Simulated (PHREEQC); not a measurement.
Part of a PHREEQC output (ion-association model, wateq4f.dat) (species under 1e-09 mol/kgw left out):

```
Initial solution 1.

-----------------------------Solution composition------------------------------

	Elements           Molality       Moles

	Cu(2)             1.100e-01   1.100e-01
	N(5)              2.200e-01   2.200e-01
	Na                5.600e-04   5.600e-04
	S(6)              4.000e-04   4.000e-04

----------------------------Description of solution----------------------------

                                       pH  =   3.717      Charge balance
                                       pe  =   4.000
                        Activity of water  =   0.994
                 Ionic strength (mol/kgw)  =   3.303e-01
                       Mass of water (kg)  =   1.000e+00
                 Total alkalinity (eq/kg)  =  -2.400e-04
                       Temperature (°C)  =  20.00
                  Electrical balance (eq)  =   1.593e-13
 Percent error, 100*(Cat-|An|)/(Cat+|An|)  =   0.00
                               Iterations  =   9
                                  Total H  = 1.110127e+02
                                  Total O  = 5.616782e+01

----------------------------Distribution of species----------------------------

                                               Log       Log       Log    mole V
   Species          Molality    Activity  Molality  Activity     Gamma  cm³/mol

   H+              2.462e-04   1.920e-04    -3.609    -3.717    -0.108      0.00
   H2O             5.551e+01   9.944e-01     1.744    -0.002     0.000     18.05
Cu(2)         1.100e-01
   Cu+2            1.098e-01   3.123e-02    -0.960    -1.505    -0.546     (0)
   CuSO4           2.323e-04   2.507e-04    -3.634    -3.601     0.033     (0)
   Cu2(OH)2+2      2.383e-06   6.907e-07    -5.623    -6.161    -0.538     (0)
   CuOH+           2.369e-06   1.617e-06    -5.625    -5.791    -0.166     (0)
   Cu(OH)2         1.621e-08   1.749e-08    -7.790    -7.757     0.033     (0)
N(5)          2.200e-01
   NO3-            2.200e-01   1.434e-01    -0.658    -0.843    -0.186     (0)
Na            5.600e-04
   Na+             5.599e-04   4.047e-04    -3.252    -3.393    -0.141     (0)
   NaSO4-          1.114e-07   7.995e-08    -6.953    -7.097    -0.144     (0)
S(6)          4.000e-04
   CuSO4           2.323e-04   2.507e-04    -3.634    -3.601     0.033     (0)
   SO4-2           1.666e-04   4.071e-05    -3.778    -4.390    -0.612     (0)
   HSO4-           9.814e-07   6.831e-07    -6.008    -6.165    -0.157     (0)
   NaSO4-          1.114e-07   7.995e-08    -6.953    -7.097    -0.144     (0)

------------------------------Saturation indices-------------------------------

  Phase               SI** log IAP   log K(293 K,   1 atm)

  Antlerite        -2.34      5.95    8.29  Cu3(OH)4SO4
  Brochantite      -3.47     11.87   15.34  Cu4(OH)6SO4
  Chalcanthite     -3.25     -5.91   -2.66  CuSO4:5H2O
  Cu(OH)2          -2.91      5.92    8.83  Cu(OH)2
  Cu2(OH)3NO3      -2.17      7.29    9.46  Cu2(OH)3NO3
  CuOCuSO4        -11.95      0.03   11.97  CuO:CuSO4
  CuSO4            -9.13     -5.90    3.24  CuSO4
  H2(g)           -15.43    -18.56   -3.13  H2
  H2O(g)           -1.64     -0.00    1.64  H2O
  Langite          -5.41     11.87   17.29  Cu4(OH)6SO4:H2O
  Mirabilite       -9.85    -11.20   -1.35  Na2SO4:10H2O
  O2(g)           -54.05    -56.90   -2.85  O2
  Tenorite         -1.89      5.93    7.81  CuO
  Thenardite      -11.00    -11.18   -0.17  Na2SO4

**For a gas, SI = log10(fugacity). Fugacity = pressure * phi / 1 atm.
  For ideal gases, phi = 1.
```

Problem. What share of the S does its main species hold, and what mean charge does dissolved S carry?

Solution. CuSO4 holds 58 % of the S; over all its species the charge per S is -0.84.

No solid was allowed to form. Rows of some solids may be left out of the saturation table. The pe isn't typed and stays at its default of 4, so the indices of metals, sulfur and redox gases mean little.
